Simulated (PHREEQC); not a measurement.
Part of a PHREEQC output (Pitzer model, pitzer.dat) (species under 1e-09 mol/kgw left out):

```
Initial solution 1.

-----------------------------Solution composition------------------------------

	Elements           Molality       Moles

	C(4)              3.092e-01   3.092e-01  Equilibrium with CO2(g)
	Na                2.900e-01   2.900e-01
	S(6)              6.100e-03   6.100e-03

----------------------------Description of solution----------------------------

                                       pH  =   7.125      Charge balance
                                       pe  =   4.000
    Specific Conductance (µS/cm,  25°C)  = 20885
                        Density (g/cm³)  =   1.01437
                               Volume (L)  =   1.01104
                        Activity of water  =   0.990
                 Ionic strength (mol/kgw)  =   2.969e-01
                       Mass of water (kg)  =   1.000e+00
                 Total alkalinity (eq/kg)  =   2.778e-01
                       Total CO2 (mol/kg)  =   3.092e-01
                       Temperature (°C)  =  25.00
                  Electrical balance (eq)  =  -2.470e-12
 Percent error, 100*(Cat-|An|)/(Cat+|An|)  =  -0.00
                               Iterations  =  10
                         Gamma iterations  =   3
                      Osmotic coefficient  =   0.87609
                         Density of water  =   0.99704
                                  Total H  = 1.112886e+02
                                  Total O  = 5.642601e+01

----------------------------Distribution of species----------------------------

                                                    MacInnes  MacInnes
                                MacInnes       Log       Log       Log    mole V
   Species          Molality    Activity  Molality  Activity     Gamma  cm³/mol

   OH-             1.977e-07   1.336e-07    -6.704    -6.874    -0.170     -3.30
   H+              1.341e-07   7.504e-08    -6.873    -7.125    -0.252      0.00
   H2O             5.551e+01   9.905e-01     1.744    -0.004     0.000     18.07
C(4)          3.092e-01
   HCO3-           2.762e-01   2.035e-01    -0.559    -0.691    -0.133     25.72
   CO2             3.221e-02   3.384e-02    -1.492    -1.471     0.021     34.43
   CO3-2           8.088e-04   1.242e-04    -3.092    -3.906    -0.814     -1.65
Na            2.900e-01
   Na+             2.900e-01   1.966e-01    -0.538    -0.706    -0.169     -0.82
S(6)          6.100e-03
   SO4-2           6.100e-03   8.459e-04    -2.215    -3.073    -0.858     16.99
   HSO4-           8.791e-09   6.047e-09    -8.056    -8.218    -0.162     40.74

------------------------------Saturation indices-------------------------------

  Phase               SI** log IAP   log K(298 K,   1 atm)

  Burkeite        -13.52    -14.29   -0.77  Na6CO3(SO4)2
  CO2(g)           -0.00     -1.47   -1.47  CO2	 Pressure   1.0 atm, phi 0.994
  H2O(g)           -1.51     -0.00    1.50  H2O
  Mirabilite       -3.29     -4.53   -1.24  Na2SO4:10H2O
  Nahcolite        -1.00    -11.74  -10.74  NaHCO3
  Natron           -4.54     -5.36   -0.82  Na2CO3:10H2O
  Thenardite       -4.19     -4.49   -0.30  Na2SO4
  Trona            -5.68    -17.06  -11.38  Na3H(CO3)2:2H2O

**For a gas, SI = log10(fugacity). Fugacity = pressure * phi / 1 atm.
  For ideal gases, phi = 1.
```

Question: What share of the C does its main species hold, and what mean charge does dissolved C carry?

Answer: HCO3- holds 89 % of the C; over all its species the charge per C is -0.90.

No solid was allowed to form. Rows of some solids may be left out of the saturation table. The pe isn't typed and stays at its default of 4, so the indices of metals, sulfur and redox gases mean little.
